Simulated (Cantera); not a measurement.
Predominance diagram of Fe at 1150 K against the partial pressures of O2 and S2 (log10, bar). Cantera with NASA thermochemical tables; ideal gases at 1 bar, condensed phases pure. Candidates: Fe(α), FeO(s), FeS(s), Fe2O3(s), Fe3O4(s). Only these pure phases compete in this equilibrium. FeO, FeS: taken at fixed stoichiometry.

### Question
Which phase is stable at these pairs, and which metal-bearing vapour leads over it? (-10.9, -16.2); (-21.8, 0); (-19.4, -12.6); (-23, -10.8); (-15.7, -16.2); (-14.5, -5.4); (-12.1, -5.4)

### Answer
```tsv
log p(O2)	log p(S2)	phase	chief vapour	log p (bar)
-10.9	-16.2	Fe3O4(s)	Fe	-15.1
-21.8	0	FeS(s)	Fe	-15.1
-19.4	-12.6	Fe(α)	Fe	-11.1
-23	-10.8	Fe(α)	Fe	-11.1
-15.7	-16.2	FeO(s)	Fe	-12.2
-14.5	-5.4	FeO(s)	Fe	-12.8
-12.1	-5.4	Fe3O4(s)	Fe	-14.3
```
